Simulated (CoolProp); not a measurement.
A single-stage vapour-compression cycle with the fluid: evaporating at 209.15 K (dew point), condensing at 273.15 K (bubble point), superheat 2 K, subcooling 8 K, compressor efficiency 0.7, no pressure losses. The same conditions are run with several fluids, on thermodynamics alone (safety and materials aside).

The numbers come from the reference Helmholtz-energy equation of state of each fluid (R152A: Outcalt 1996; hydrogen chloride: Thol 2018; CH2F2 (R32): Tillner-Roth 1997; R115: Lemmon 2016; R1123: Akasaka 2020; nitrous oxide: Lemmon 2006) in CoolProp.

```json
[
 {"fluid": "R152A", "cooling COP": "___", "pressure ratio": "22.8", "discharge temperature (K)": "361.8", "refrigerating effect (kJ/kg)": "275", "volumetric capacity (kJ/m³)": "121"},
 {"fluid": "hydrogen chloride", "cooling COP": "1.65", "pressure ratio": "8.85", "discharge temperature (K)": "___", "refrigerating effect (kJ/kg)": "322", "volumetric capacity (kJ/m³)": "2080"},
 {"fluid": "CH2F2 (R32)", "cooling COP": "1.77", "pressure ratio": "15.7", "discharge temperature (K)": "417.2", "refrigerating effect (kJ/kg)": "305", "volumetric capacity (kJ/m³)": "481"},
 {"fluid": "R115", "cooling COP": "1.73", "pressure ratio": "15.4", "discharge temperature (K)": "291.5", "refrigerating effect (kJ/kg)": "82.5", "volumetric capacity (kJ/m³)": "212"},
 {"fluid": "R1123", "cooling COP": "1.77", "pressure ratio": "12.4", "discharge temperature (K)": "___", "refrigerating effect (kJ/kg)": "154", "volumetric capacity (kJ/m³)": "___"},
 {"fluid": "nitrous oxide", "cooling COP": "___", "pressure ratio": "___", "discharge temperature (K)": "391.0", "refrigerating effect (kJ/kg)": "___", "volumetric capacity (kJ/m³)": "2320"}
]
```

Fill in the missing entries.


- R152A, cooling COP: 1.88
- hydrogen chloride, discharge temperature (K): 459.4
- R1123, discharge temperature (K): 331.1
- R1123, volumetric capacity (kJ/m³): 650
- nitrous oxide, cooling COP: 1.64
- nitrous oxide, pressure ratio: 8.66
- nitrous oxide, refrigerating effect (kJ/kg): 241
